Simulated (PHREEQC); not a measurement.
0.22 g of hydrous ferric oxide (600 m²/g; 0.2 weak and 0.005 strong sites per Fe, Dzombak-Morel constants, diffuse double layer) in 1 kg of water with 0.05 mol/kgw of an inert sodium salt and 0.00011 mol/kgw MnCl2 and 4.8e-05 mol/kgw CdCl2, at 25 °C; the pH is set by adding NaOH or the inert anion's acid. The system is closed to oxygen. CO2 from the air is kept out. Precipitation was switched off in this run.

The numbers come from PHREEQC with the ion-association model, wateq4f.dat.

### Question
Predict Mn sorbed (%) at pH = 5, 5.5, 7.5, 9.5, 10.

### Answer
| pH | Mn sorbed (%) |
|---|---|
| 5 | 0.1 |
| 5.5 | 0.4 |
| 7.5 | 27.2 |
| 9.5 | 99.6 |
| 10 | 99.9 |

The oxide is taken as insoluble; below pH 4 it would dissolve.
